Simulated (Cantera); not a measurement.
Feed: 1 mol c-C4F8, 0.72 mol H2, at 2227 °C and 100000 Pa.

Method: chemical equilibrium by Gibbs-energy minimisation in Cantera with the NASA 1993 tables (ideal gas, pure condensed phases). The feed counts by its element totals alone. The tables' values for C2F4 are old estimates; treat these amounts as uncertain. Gases not in the tables: C2F6 and larger saturated fluorocarbons. Rates play no part.

```tsv
species	before	after
HF	0.409	0.626
CF4	0.353	0.194
CF2	0.177	0.132
CF3	0.0196	0.0125
F	0.0395	0.0340
C2F4	5.85e-5	3.22e-5
H	1.37e-5	2.43e-5
C2F2	1.82e-5	1.35e-5
CF	0.00129	0.00111
CHF3	4.47e-5	5.07e-5
C(graphite), mol	2.06	0.219
```
Gas species are given as mole fractions.

### Question
Name the change that produced these shifts.
A. temperature from 2227 °C to 2702 °C
B. H2 from 0.72 to 0.25 mol
C. H2 from 0.72 to 0.06 mol
D. c-C4F8 replaced by CF4

### Answer
D, c-C4F8 replaced by CF4
